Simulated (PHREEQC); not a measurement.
# Nickel, zinc or cadmium bath: speciation

Dissolve 0.0069 mol CdCl2, 0.045 mol NaCl and 0.00041 mol MnSO4 per kg of water at 35 °C. It is in equilibrium with CO2 at log p = -2 (atm). Otherwise closed; pH follows from the charge balance.

All values are PHREEQC results (ion-association model, phreeqc.dat), not measurements.

### Question
Give the saturation index SI = log(IAP/K) of Otavite (CdCO3), Halite (NaCl), Rhodochrosite (MnCO3), before anything precipitates. Which could form?

### Answer
Otavite -1.27; Halite -4.38; Rhodochrosite -2.89. All of them are undersaturated. (pH 4.93.)
